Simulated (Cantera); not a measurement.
Source: NASA polynomial tables (part measured, part estimated), evaluated in Cantera. Values are per mole of reaction as written; species without (g) are pure solids or liquids, kept so even where they would boil at 1 bar. NbO: taken at fixed stoichiometry.

2 NbO + O₂(g) → 2 NbO₂

| T (K) | ΔH° (kJ) | ΔS° (J/K) | ΔG° (kJ) | log10 K |
|---|---|---|---|---|
| 400 | -749.8 | -186.1 | -675.4 | 88.20 |
| 450 | -749.3 | -184.8 | -666.1 | 77.32 |
| 500 | -748.6 | -183.5 | -656.9 | 68.63 |
| 550 | -748.0 | -182.1 | -647.8 | 61.52 |
| 600 | [?] | [?] | [?] | [?] |
| 650 | [?] | [?] | [?] | [?] |
| 700 | -745.4 | -178.1 | -620.8 | 46.32 |
| 750 | -744.4 | -176.6 | -611.9 | 42.61 |
| 800 | -743.1 | -175.0 | -603.1 | 39.38 |

Problem. Some entries are withheld; supply them.

Solution. 
- 600, ΔH° (kJ): -747.2
- 600, ΔS° (J/K): -180.8
- 600, ΔG° (kJ): -638.7
- 600, log10 K: 55.60
- 650, ΔH° (kJ): -746.4
- 650, ΔS° (J/K): -179.5
- 650, ΔG° (kJ): -629.7
- 650, log10 K: 50.60
